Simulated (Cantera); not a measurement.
# Stirred combustor or abatement burner

A perfectly stirred reactor is fed with 8.20 % C₂H₄, 19.2 % O₂, 72.6 % N₂, at 0.987 atm; it is adiabatic with a 573 K inlet, and is followed from long to short residence time, starting on the burning branch (τ in s: 0.12, 0.051, 0.021, 0.0086, 0.0035, 0.0014, 0.00059, 0.00024, 9.9e-05, 4.1e-05, 1.7e-05, 6.8e-06).

Model: GRI-Mech 3.0 (53 species, 325 reactions), integrated in Cantera. GRI-Mech 3.0 was tuned for natural gas; its chemistry of ethylene as a main component is partial and can be far from experiment.

```json
[
 {"τ (s)": "0.12", "T (K)": "2470", "x C₂H₄": "5.39e-7", "x O₂": "0.00103", "x N₂O": "7.13e-8", "x O": "0.000449", "x CH₂CO": "1.08e-7"},
 {"τ (s)": "0.051", "T (K)": "2462", "x C₂H₄": "1.18e-6", "x O₂": "0.00122", "x N₂O": "7.38e-8", "x O": "0.000531", "x CH₂CO": "2.36e-7"},
 {"τ (s)": "0.021", "T (K)": "2447", "x C₂H₄": "2.56e-6", "x O₂": "0.00162", "x N₂O": "7.66e-8", "x O": "0.000701", "x CH₂CO": "5.10e-7"},
 {"τ (s)": "0.0086", "T (K)": "2421", "x C₂H₄": "5.30e-6", "x O₂": "0.00232", "x N₂O": "7.74e-8", "x O": "0.00102", "x CH₂CO": "1.08e-6"},
 {"τ (s)": "0.0035", "T (K)": "2382", "x C₂H₄": "1.08e-5", "x O₂": "0.00343", "x N₂O": "7.46e-8", "x O": "0.00154", "x CH₂CO": "2.34e-6"},
 {"τ (s)": "0.0014", "T (K)": "2332", "x C₂H₄": "2.26e-5", "x O₂": "0.00495", "x N₂O": "6.91e-8", "x O": "0.00228", "x CH₂CO": "5.31e-6"},
 {"τ (s)": "0.00059", "T (K)": "2279", "x C₂H₄": "4.70e-5", "x O₂": "0.00669", "x N₂O": "6.48e-8", "x O": "0.00307", "x CH₂CO": "1.19e-5"},
 {"τ (s)": "0.00024", "T (K)": "2224", "x C₂H₄": "0.000108", "x O₂": "0.00894", "x N₂O": "6.28e-8", "x O": "0.00376", "x CH₂CO": "2.85e-5"},
 {"τ (s)": "9.9e-5", "T (K)": "2168", "x C₂H₄": "0.000269", "x O₂": "0.0125", "x N₂O": "6.29e-8", "x O": "0.00407", "x CH₂CO": "7.17e-5"},
 {"τ (s)": "4.1e-5", "T (K)": "2081", "x C₂H₄": "0.000808", "x O₂": "0.0206", "x N₂O": "5.99e-8", "x O": "0.00370", "x CH₂CO": "0.000210"},
 {"τ (s)": "1.7e-5", "T (K)": "573", "x C₂H₄": "0.0820", "x O₂": "0.192", "x N₂O": "<1e-12", "x O": "<1e-12", "x CH₂CO": "<1e-12"},
 {"τ (s)": "6.8e-6", "T (K)": "573", "x C₂H₄": "0.0820", "x O₂": "0.192", "x N₂O": "<1e-12", "x O": "<1e-12", "x CH₂CO": "<1e-12"}
]
```
x: mole fraction; the columns are a selection and need not sum to one.
